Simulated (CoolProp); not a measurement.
The fluid at 473.27 K and 0.11 MPa is throttled through a valve to 0.0327 MPa with no heat exchange. The same conditions are run with several fluids, on thermodynamics alone (safety and materials aside).

Values from CoolProp's reference Helmholtz-energy equation of state of each fluid (n-hexane: Thol 2019; toluene: Lemmon 2006; n-perfluoropentane: Gao 2022; acetone: Lemmon 2006; trans-2-butene: Lemmon 2005).

```csv
fluid,temperature change (K),final density (kg/m³)
n-hexane,-0.7,[?]
toluene,-1.2,0.772
n-perfluoropentane,-0.4,[?]
acetone,-1.2,0.486
trans-2-butene,-0.5,[?]
```

Question: Some entries are withheld; supply them.

Answer: 
- n-hexane, final density (kg/m³): 0.721
- n-perfluoropentane, final density (kg/m³): 2.40
- trans-2-butene, final density (kg/m³): 0.468
